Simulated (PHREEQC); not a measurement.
Synthetic water in mmol/kgw, 55 °C, pH 6.9, pe -0.4: Na 0.553; K 0.28; Ca 0.217; Mg 0.0646; Cl 0.593; S(6) 0.0992; Alkalinity (meq/kgw) 0.623; Li 0.0099; Mn(2) 0.000224; F 0.00754; B 0.000708; Sr 0.0317; Ba 0.0177.

Cl is adjusted to close the charge balance.
Valence states are taken as typed.

Equilibrium calculation in PHREEQC: ion-association model, wateq4f.dat.

Task: The ionic strength comes out as 0.00190 mol/kgw. What activity coefficients do Ba+2, Cl-, Na+, SO4-2, K+ get?

Result: Ba+2 0.82, Cl- 0.95, Na+ 0.95, SO4-2 0.82, K+ 0.95.

Precipitation was switched off in this run. The solution is supersaturated, for example in Barite, so a real one may precipitate; this is no full list. Constants without temperature data keep their 25 °C values here. Real BF4- forms and hydrolyses slowly; the run takes it at equilibrium.
